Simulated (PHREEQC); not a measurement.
**Brine: an equilibrium model**

Dissolve 2.7 mol/kgw NaOH and 0.36 mol/kgw Na2SO4 at 25 °C. It is in equilibrium with CO2 at log p = 0 (atm). Otherwise closed; pH follows from the charge balance.

The numbers come from PHREEQC with the Pitzer model, pitzer.dat.

**Question.** Give the saturation index SI = log(IAP/K) of Burkeite (Na6CO3(SO4)2), Natron (Na2CO3:10H2O), Mirabilite (Na2SO4:10H2O), Nahcolite (NaHCO3), Trona (Na3H(CO3)2:2H2O), Thenardite (Na2SO4), before anything precipitates. Which could form?

**Answer.** Burkeite -5.28; Natron -1.89; Mirabilite -0.95; Nahcolite +0.46; Trona -1.34; Thenardite -1.54. Supersaturated: Nahcolite. (pH 7.64.)

In brines, pH and single-ion activities rest on the MacInnes convention.
